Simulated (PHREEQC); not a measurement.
Make-up at 30 °C: 0.12 mol/kgw H2SO4, 0.23 mol/kgw LiCl and 0.08 mol/kgw MgSO4. Closed to the air; pH follows from the charge balance.

All values are PHREEQC results (ion-association model, wateq4f.dat), not measurements.

```csv
quantity,before,after
pH,1.05,1.29
ionic strength (mol/kgw),0.536,0.281
HSO4- (mol/kgw),0.122,0.0549
SO4-2 (mol/kgw),0.0415,0.0274
SI of Epsomite (MgSO4:7H2O),-1.85,-2.16
SI of Brucite (Mg(OH)2),-16.26,-16.02
```

Task: What was changed between the two runs?
A) MgSO4 from 0.08 to 0.016 mol/kgw
B) MgSO4 from 0.08 to 0.12 mol/kgw
C) diluted 10-fold with water
D) diluted 2-fold with water

Result: D, diluted 2-fold with water

No solid was allowed to form.
